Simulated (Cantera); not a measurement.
A closed system holds: 1 mol CF4, 0.82 mol F2, 1 mol H2, at 1875 K and 1.65 Torr.

Method: chemical equilibrium by Gibbs-energy minimisation in Cantera with the NASA 1993 tables (ideal gas, pure condensed phases). Candidate condensed phases: C, C6H6, C7H8, C8H18; 95 gas species. Gases not in the tables: C2F6 and larger saturated fluorocarbons. The numbers say what is thermodynamically allowed, not how fast it happens.

Base state: HF 0.661, CF4 0.273, CF2 0.0411, F 0.0226, CF3 0.00205, CF 5.41e-5 (mole fractions); condensed: C(graphite).

Q: What changes in the equilibrium state with this change: CF4 replaced by CHF3?

A: 
```json
[
 {"species": "HF", "before": "0.661", "after": "0.857"},
 {"species": "CF4", "before": "0.273", "after": "0.0996"},
 {"species": "CF2", "before": "0.0411", "after": "0.0248"},
 {"species": "F", "before": "0.0226", "after": "0.0175"},
 {"species": "CF3", "before": "0.00205", "after": "0.000964"},
 {"species": "CF", "before": "5.41e-5", "after": "4.20e-5"},
 {"species": "C(graphite), mol", "before": "0.0432", "after": "0.561"}
]
```
